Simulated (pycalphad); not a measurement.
# Phase fractions of Al-1.22Si-2.48C (at.%)

Source of the numbers: pycalphad with the COST 507 light-alloy database (1999); pressure 1 atm. The database dates from 1999; later assessments differ in places, in temperatures and in the compounds included. Amounts are mole fractions of atoms.

```
T (K)  LIQUID  AL4C3  AL8SIC7  FCC_A1  AL4SIC4  DIAMOND_A4
-----  ------  -----  -------  ------  -------  ----------
1850    0.954  0.046        -       -        -           -
1775    0.948  0.052        -       -        -           -
1700    0.945  0.055        -       -        -           -
1625    0.943  0.057        -       -        -           -
1550    0.943  0.057        -       -        -           -
1475    0.942  0.058        -       -        -           -
1400    0.942  0.058        -       -        -           -
1325    0.942  0.058        -       -        -           -
1250    0.942  0.058        -       -        -           -
1175    0.942  0.058        -       -        -           -
1100    0.942  0.058        -       -        -           -
1025    0.942  0.058        -       -        -           -
950     0.943  0.025    0.032       -        -           -
875         -      -    0.057   0.943        -           -
800         -      -    0.003   0.944    0.053           -
725         -      -        -   0.943    0.056       0.002
650         -      -    0.057   0.936        -       0.007
575         -      -    0.057   0.935        -       0.008
500         -      -    0.057   0.935        -       0.009
```

Database names, with the compositions (at.%) that they take in these runs: AL4C3: Al 57 C 43; AL8SIC7: Al 50 C 44 Si 6; AL4SIC4: Al 44 C 44 Si 11. FCC_A1 is fcc; DIAMOND_A4 is diamond (Si).
